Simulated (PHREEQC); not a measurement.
## Acid mine or pickling water (model solution)

A made-up water analysis in mg/L, 85 °C, pH 1.97, pe 9.1:

| constituent | mg/L |
|---|---|
| Na | 305 |
| K | 428 |
| Ca | 182 |
| Mg | 464 |
| Cl | 609 |
| S(6) as SO4 | 3630 |
| O(0) (dissolved oxygen) | 6.79 |
| Ba | 1.88 |
| N(5) as NO3 | 3.87 |
| Cu(2) | 26.5 |

Valence states are taken as typed.

All values are PHREEQC results (ion-association model, phreeqc.dat), not measurements.

No solid was allowed to form.

Task: Estimate the ionic strength, charge-balance error.

Result: ionic strength 0.0801 mol/kgw; charge-balance error 9.7 %.

Task: In which forms is Cu present?

Result: Cu+2 66 %, CuSO4 21 %, CuCl+ 13 % of the Cu.

Examples of supersaturated solids here: Barite. Others may be too. Constants without temperature data keep their 25 °C values here.
